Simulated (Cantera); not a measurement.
An adiabatic, constant-pressure homogeneous reactor starts with C₂H₄ : O₂ : N₂ = 1 : 1.88 : 7.05 (molar parts), at 1175 K and 1200000 Pa.

Computed with Cantera and GRI-Mech 3.0 (53 species, 325 reactions). GRI-Mech 3.0 was tuned for natural gas; its chemistry of ethylene as a main component is partial and can be far from experiment. The pressure lies above the range GRI-Mech 3.0 was tuned for (to about 10 atm).

One state of this run: T (K) = 2791; x C₂H₄ = <1e-12; x O₂ = 0.000136; x HCN = 3.59e-7; x CH₂O = 4.12e-8; x CO = 0.141. x: mole fraction; the columns are a selection and need not sum to one.

Which value of t (s) does it belong to?
A. 1.51
B. 7.00e-6
C. 0.000151
D. 0.000700

A, 1.51
